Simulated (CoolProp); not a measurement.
A single-stage vapour-compression cycle with CHF3 (R23): evaporating at 200.15 K (dew point), condensing at 226.15 K (bubble point), superheat 5 K, subcooling 8 K, compressor efficiency 0.85, no pressure losses. Each further row changes one setting.

Model: reference Helmholtz-energy equation of state, Penoncello 2003, in CoolProp.

```json
[
 {"case": "as stated", "cooling COP": "5.96", "pressure ratio": "3.25", "discharge temperature (K)": "264.3", "refrigerating effect (kJ/kg)": "212", "volumetric capacity (kJ/m³)": "1530"},
 {"case": "evaporating temperature 205.15 K", "cooling COP": "7.73", "pressure ratio": "2.53", "discharge temperature (K)": "256.6", "refrigerating effect (kJ/kg)": "214", "volumetric capacity (kJ/m³)": "1960"},
 {"case": "condensing temperature 221.15 K", "cooling COP": "7.55", "pressure ratio": "2.65", "discharge temperature (K)": "253.5", "refrigerating effect (kJ/kg)": "219", "volumetric capacity (kJ/m³)": "1570"},
 {"case": "subcooling 13 K", "cooling COP": "…", "pressure ratio": "3.25", "discharge temperature (K)": "264.3", "refrigerating effect (kJ/kg)": "219", "volumetric capacity (kJ/m³)": "1570"},
 {"case": "superheat 15 K", "cooling COP": "…", "pressure ratio": "3.25", "discharge temperature (K)": "…", "refrigerating effect (kJ/kg)": "219", "volumetric capacity (kJ/m³)": "…"},
 {"case": "compressor efficiency 0.75", "cooling COP": "5.25", "pressure ratio": "3.25", "discharge temperature (K)": "…", "refrigerating effect (kJ/kg)": "212", "volumetric capacity (kJ/m³)": "1530"}
]
```

Question: Complete the blanks.

Answer: 
- subcooling 13 K, cooling COP: 6.14
- superheat 15 K, cooling COP: 5.81
- superheat 15 K, discharge temperature (K): 276.2
- superheat 15 K, volumetric capacity (kJ/m³): 1490
- compressor efficiency 0.75, discharge temperature (K): 270.5
